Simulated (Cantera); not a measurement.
A closed system holds: 1 mol CHF3, 0.44 mol F2, 0.95 mol H2, held at 2452 °C and 0.340 bar.

Method: chemical equilibrium by Gibbs-energy minimisation in Cantera with the NASA 1993 tables (ideal gas, pure condensed phases). Candidate condensed phases: C, C6H6, C7H8, C8H18; 95 gas species. Gases not in the tables: C2F6 and larger saturated fluorocarbons. Kinetics and transport are ignored.

Base state: HF 0.815, F 0.0939, CF2 0.0800, CF 0.00576, CF4 0.00285, CF3 0.00167, H 0.000356, C3 3.59e-5 (mole fractions); condensed: C(graphite).

Q: What changes in the equilibrium state with this change: temperature from 2452 °C to 1275 °C?

A: 
```csv
species,before,after
HF,0.815,0.922
CF4,0.00285,0.0779
CF2,0.0800,4.10e-5
F,0.0939,5.15e-6
CF,0.00576,1.29e-9
C3,3.59e-5,<1e-9
C2F2,1.90e-5,<1e-9
"C(graphite), mol",0.678,0.755
```

Q: What changes in the equilibrium state with this change: F2 from 0.44 to 1.6 mol?

A: 
```tsv
species	before	after
HF	0.815	0.590
F	0.0939	0.207
CF2	0.0800	0.163
CF4	0.00285	0.0280
C3	3.59e-5	2.66e-6
H2	1.11e-5	1.20e-6
CF3	0.00167	0.00747
C(graphite), mol	0.678	0
```

Q: What changes in the equilibrium state with this change: F2 from 0.44 to 3 mol?

A: 
```csv
species,before,after
F,0.0939,0.451
HF,0.815,0.408
CF2,0.0800,0.0726
CF4,0.00285,0.0597
C3,3.59e-5,2.18e-9
H2,1.11e-5,1.20e-7
C2F2,1.90e-5,6.77e-7
F2,9.25e-7,2.14e-5
H,0.000356,3.70e-5
"C(graphite), mol",0.678,0
```
